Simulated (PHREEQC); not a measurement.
0.025 g of hydrous ferric oxide (600 m²/g; 0.2 weak and 0.005 strong sites per Fe, Dzombak-Morel constants, diffuse double layer) in 1 kg of water with 0.05 mol/kgw of an inert sodium salt and 2.1e-05 mol CaCl2, 2e-05 mol H3BO3 and 2e-06 mol CdCl2, at 25 °C; the pH is set by adding NaOH or the inert anion's acid. Oxygen is held at 0.21 atm. CO2 from the air is kept out. No solid was allowed to form.

Base run: PHREEQC, ion-association model, wateq4f.dat. Each further column changes one thing. The table gives Cd sorbed (%).

| pH | base | no electrostatic term (-no_edl) | background salt from 0.05 to 0.005 mol/kgw | oxide from 0.025 to 0.12 g/kgw | 2.8e-05 mol/kgw CuSO4 added |
|---|---|---|---|---|---|
| 4 | 0.0 | 0.0 | 0.0 | 0.0 | 0.0 |
| 5.33 | 0.2 | [?] | 0.2 | 0.9 | 0.0 |
| 6.67 | 22.2 | [?] | 24.4 | 62.1 | [?] |
| 8 | 87.2 | 89.6 | 90.5 | 99.6 | 15.8 |
| 9.33 | 99.8 | 98.2 | 99.8 | 100.0 | [?] |
| 10.67 | 99.9 | 92.5 | 100.0 | 100.0 | 99.8 |
| 12 | 96.2 | 29.5 | 99.0 | 100.0 | 95.9 |

Problem. What belongs in the gaps?

Solution. 
- 5.33, no electrostatic term (-no_edl): 0.4
- 6.67, no electrostatic term (-no_edl): 40.4
- 6.67, 2.8e-05 mol/kgw CuSO4 added: 0.3
- 9.33, 2.8e-05 mol/kgw CuSO4 added: 97.2

 In at least one series the solution becomes supersaturated in solids that the run did not let form, among them Cd(OH)2. The database's constant for dissolved Cu(OH)2 is higher than later reviews accept.
